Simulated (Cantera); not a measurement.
Cantera run, input and output.

```python
import numpy as np
import cantera as ct

gas = ct.Solution("gri30.yaml")
gas.TPX = 1498, 1900000, {'C2H4': 1, 'O2': 5, 'N2': 36}
reactor = ct.IdealGasReactor(gas, energy="on", clone=False)
net = ct.ReactorNet([reactor])
net.rtol, net.atol = 1e-08, 1e-16
show = ['C2H4', 'O2', 'HCO', 'O', 'H', 'CH2CO', 'HO2']
times = np.geomspace(3e-06, 0.3, 15)

steps = ct.SolutionArray(gas, extra=["t"])
rows = []
print(f"{'t/s':>10s}{'T/K':>9s}{'P/Pa':>11s}" + "".join(f"{s:>11s}" for s in show))
for t in times:
    while net.time < t:
        t_next = net.step()
        steps.append(gas.state, t=t_next)
    rows.append([np.interp(t, steps.t, y) for y in (steps.T, steps.P, *steps(*show).X.T)])
    print(f"{t:10.3e}{rows[-1][0]:9.1f}{rows[-1][1]:11.4g}" + "".join(f"{x:11.3e}" for x in rows[-1][2:]))
rate = np.gradient(steps.T, steps.t)
print("integrator steps:", len(steps.t))
if steps.T.max() > steps.T[0] + 200:
    print(f"time of steepest temperature rise: {steps.t[rate.argmax()]:.4e} s")
gas.TPX = 1498, 1900000, {'C2H4': 1, 'O2': 5, 'N2': 36}
gas.equilibrate("UV")
print(f"equilibrium (UV): T = {gas.T:.1f} K  " + "  ".join(f"{s} {gas[s].X[0]:.3e}" for s in show))
```

Result:

```
       t/s      T/K       P/Pa       C2H4         O2        HCO          O          H      CH2CO        HO2
 3.000e-06   1498.0    1.9e+06  2.380e-02  1.190e-01  1.579e-08  1.120e-07  2.074e-07  1.915e-06  2.753e-06
 6.828e-06   1759.1   2.26e+06  7.588e-03  9.512e-02  3.894e-05  3.179e-04  4.609e-04  4.113e-03  6.021e-04
 1.554e-05   2499.2  3.181e+06  2.604e-22  4.816e-02  2.397e-09  9.561e-04  1.543e-04  4.338e-15  9.547e-06
 3.536e-05   2525.8   3.21e+06  6.327e-24  4.726e-02  5.634e-10  6.376e-04  8.002e-05  1.876e-16  8.043e-06
 8.048e-05   2525.4   3.21e+06  7.719e-26  4.711e-02  5.496e-10  6.319e-04  7.916e-05  2.325e-18  8.000e-06
 1.832e-04   2523.8  3.208e+06  5.839e-28  4.682e-02  5.435e-10  6.254e-04  7.850e-05  2.219e-20  7.931e-06
 4.168e-04   2520.6  3.203e+06  5.510e-28  4.621e-02  5.311e-10  6.121e-04  7.717e-05  2.112e-20  7.789e-06
 9.487e-04   2514.8  3.196e+06  4.957e-28  4.512e-02  5.095e-10  5.887e-04  7.481e-05  1.928e-20  7.535e-06
 2.159e-03   2506.7  3.186e+06  4.286e-28  4.361e-02  4.812e-10  5.574e-04  7.168e-05  1.698e-20  7.194e-06
 4.914e-03   2500.3  3.177e+06  3.820e-28  4.242e-02  4.598e-10  5.334e-04  6.927e-05  1.535e-20  6.929e-06
 1.118e-02   2498.5  3.175e+06  3.699e-28  4.208e-02  4.539e-10  5.268e-04  6.861e-05  1.492e-20  6.855e-06
 2.545e-02   2498.5  3.175e+06  3.694e-28  4.207e-02  4.537e-10  5.266e-04  6.858e-05  1.490e-20  6.852e-06
 5.792e-02   2498.5  3.175e+06  3.694e-28  4.207e-02  4.537e-10  5.266e-04  6.858e-05  1.490e-20  6.852e-06
 1.318e-01   2498.5  3.175e+06  3.694e-28  4.207e-02  4.537e-10  5.266e-04  6.858e-05  1.490e-20  6.852e-06
 3.000e-01   2498.5  3.175e+06  3.694e-28  4.207e-02  4.537e-10  5.266e-04  6.858e-05  1.490e-20  6.852e-06
integrator steps: 1699
time of steepest temperature rise: 7.3180e-06 s
equilibrium (UV): T = 2498.5 K  C2H4 4.597e-28  O2 4.207e-02  HCO 4.537e-10  O 5.266e-04  H 6.858e-05  CH2CO 2.135e-20  HO2 6.852e-06
```

Detailed kinetics in Cantera: GRI-Mech 3.0 (53 species, 325 reactions). GRI-Mech 3.0 was tuned for natural gas; its chemistry of ethylene as a main component is partial and can be far from experiment. The pressure lies above the range GRI-Mech 3.0 was tuned for (to about 10 atm).
